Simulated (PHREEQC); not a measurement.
PHREEQC input (ion-association model, phreeqc.dat):

```
SOLUTION 1
  temp 25
  units mol/kgw
  pH 7 charge
  N(5) 0.36
  Cu(2) 0.18
  S(6) 0.071062
  Mg 6.2e-05
  Na 0.142
END
```

Output:

```
Initial solution 1.

-----------------------------Solution composition------------------------------

	Elements           Molality       Moles

	Cu(2)             1.800e-01   1.800e-01
	Mg                6.200e-05   6.200e-05
	N(5)              3.600e-01   3.600e-01
	Na                1.420e-01   1.420e-01
	S(6)              7.106e-02   7.106e-02

----------------------------Description of solution----------------------------

                                       pH  =   4.254      Charge balance
                                       pe  =   4.000
    Specific Conductance (µS/cm,  25°C)  = 32584
                        Density (g/cm³)  =   1.03228
                               Volume (L)  =   1.01122
                        Activity of water  =   0.988
                 Ionic strength (mol/kgw)  =   6.014e-01
                       Mass of water (kg)  =   1.000e+00
                 Total alkalinity (eq/kg)  =  -7.417e-16
                       Temperature (°C)  =  25.00
                  Electrical balance (eq)  =  -2.993e-14
 Percent error, 100*(Cat-|An|)/(Cat+|An|)  =  -0.00
                               Iterations  =   9
                                  Total H  = 1.110127e+02
                                  Total O  = 5.687058e+01

----------------------------Distribution of species----------------------------

                                               Log       Log       Log    mole V
   Species          Molality    Activity  Molality  Activity     Gamma  cm³/mol

   H+              7.347e-05   5.572e-05    -4.134    -4.254    -0.120      0.00
   OH-             2.904e-10   1.794e-10    -9.537    -9.746    -0.209     -2.75
   H2O             5.551e+01   9.879e-01     1.744    -0.005     0.000     18.07
Cu(2)         1.800e-01
   Cu+2            1.441e-01   3.412e-02    -0.841    -1.467    -0.626    -25.36
   CuSO4           3.578e-02   4.109e-02    -1.446    -1.386     0.060     13.09
   Cu2(OH)2+2      5.338e-05   1.601e-05    -4.273    -4.796    -0.523     (0)
   CuOH+           9.497e-06   6.049e-06    -5.022    -5.218    -0.196     (0)
   Cu(OH)2         1.951e-07   2.241e-07    -6.710    -6.650     0.060     (0)
   Cu(OH)3-        3.234e-16   2.394e-16   -15.490   -15.621    -0.131     (0)
   Cu(OH)4-2       2.823e-24   8.467e-25   -23.549   -24.072    -0.523     (0)
H(0)          3.828e-20
   H2              1.914e-20   2.198e-20   -19.718   -19.658     0.060     28.61
Mg            6.200e-05
   Mg+2            4.598e-05   1.330e-05    -4.337    -4.876    -0.539    -20.47
   MgSO4           1.602e-05   1.840e-05    -4.795    -4.735     0.060      5.84
   MgOH+           1.207e-12   8.564e-13   -11.918   -12.067    -0.149     (0)
N(5)          3.600e-01
   NO3-            3.600e-01   2.148e-01    -0.444    -0.668    -0.224     30.24
Na            1.420e-01
   Na+             1.377e-01   9.871e-02    -0.861    -1.006    -0.145     -0.55
   NaSO4-          4.281e-03   2.918e-03    -2.368    -2.535    -0.166     20.76
   NaOH            1.542e-21   1.771e-21   -20.812   -20.752     0.060     (0)
O(0)          0.000e+00
   O2              0.000e+00   0.000e+00   -53.135   -53.075     0.060     30.40
S(6)          7.106e-02
   CuSO4           3.578e-02   4.109e-02    -1.446    -1.386     0.060     13.09
   SO4-2           3.095e-02   5.898e-03    -1.509    -2.229    -0.720     17.32
   NaSO4-          4.281e-03   2.918e-03    -2.368    -2.535    -0.166     20.76
   HSO4-           4.318e-05   3.195e-05    -4.365    -4.495    -0.131     40.93
   MgSO4           1.602e-05   1.840e-05    -4.795    -4.735     0.060      5.84

------------------------------Saturation indices-------------------------------

  Phase               SI** log IAP   log K(298 K,   1 atm)

  H2(g)           -16.56    -19.66   -3.10  H2
  H2O(g)           -1.51     -0.01    1.50  H2O
  O2(g)           -50.18    -53.07   -2.89  O2

**For a gas, SI = log10(fugacity). Fugacity = pressure * phi / 1 atm.
  For ideal gases, phi = 1.
```

Precipitation was switched off in this run. Rows of some solids may be left out of the saturation table. The pe isn't typed and stays at its default of 4, so the indices of metals, sulfur and redox gases mean little.
